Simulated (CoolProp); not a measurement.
A single-stage vapour-compression cycle with acetone: evaporating at 304.15 K (dew point), condensing at 324.15 K (bubble point), superheat 5 K, subcooling 5 K, compressor efficiency 0.75, no pressure losses. Each further row changes one setting.

Computed with CoolProp (reference Helmholtz-energy equation of state, Lemmon 2006). It is a short technical equation, of lower accuracy than the large ones.

```
case                              cooling COP  pressure ratio  discharge temperature (K)  refrigerating effect (kJ/kg)  volumetric capacity (kJ/m³)
--------------------------------  -----------  --------------  -------------------------  ----------------------------  ---------------------------
as stated                                11.0            2.15                      343.7                           502                          462
evaporating temperature 309.15 K         15.1            1.75                        ___                           ___                          564
condensing temperature 319.15 K           ___             ___                        ___                           513                          472
subcooling 10 K                           ___            2.15                      343.7                           513                          472
superheat 15 K                           11.0            2.15                      354.1                           517                          458
compressor efficiency 0.65                ___            2.15                        ___                           502                          462
```

**Question.** What belongs in the gaps?

**Answer.** 
- evaporating temperature 309.15 K, discharge temperature (K): 339.7
- evaporating temperature 309.15 K, refrigerating effect (kJ/kg): 508
- condensing temperature 319.15 K, cooling COP: 14.9
- condensing temperature 319.15 K, pressure ratio: 1.79
- condensing temperature 319.15 K, discharge temperature (K): 335.5
- subcooling 10 K, cooling COP: 11.3
- compressor efficiency 0.65, cooling COP: 9.57
- compressor efficiency 0.65, discharge temperature (K): 348.3
